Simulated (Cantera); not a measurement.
**Thermodynamics of silicon oxide and oxynitride deposition, feed Si₂H₆ + H₂O + H₂**

Charge: 1 mol Si₂H₆, 15 mol H₂O, 17 mol H₂.

These are equilibrium values from Cantera (NASA tables, ideal gas, pure condensed phases), not measurements of a reactor. Candidate condensed phases: H₂O, Si, SiO₂; 18 gas species. The feed counts by its element totals alone. The tables hold silica as quartz up to 1696 K and as liquid above; real silica turns to tridymite and cristobalite and melts near 1996 K. Gases not in the tables: Si(OH)₄. Equilibrium is a limit: real reactors are often held back by kinetics, nucleation or transport.

Map the stable condensed phases over T = 1400, 1450, 1500, 1550, 1600, 1650, 1700, 1750, 1800, 1850, 1900, 1950, 2000, 2050 K and P in Pa = 5, 15, 45, 140, 410, 1200, 3700, 11000, 33000, 100000.


```
T in K \ P in Pa
              5     15     45    140    410   1200   3700  11000  33000 100000
   2050       A      A      A      A      A      B      B      B      B      B
   2000       A      A      A      A      B      B      B      B      B      B
   1950       A      A      A      B      B      B      B      B      B      B
   1900       A      A      B      B      B      B      B      B      B      B
   1850       A      A      B      B      B      B      B      B      B      B
   1800       A      B      B      B      B      B      B      B      B      B
   1750       B      B      B      B      B      B      B      B      B      B
   1700       B      B      B      B      B      B      B      B      B      B
   1650       B      B      B      B      B      B      B      B      B      B
   1600       B      B      B      B      B      B      B      B      B      B
   1550       B      B      B      B      B      B      B      B      B      B
   1500       B      B      B      B      B      B      B      B      B      B
   1450       B      B      B      B      B      B      B      B      B      B
   1400       B      B      B      B      B      B      B      B      B      B
```
A: gas only; B: SiO₂.
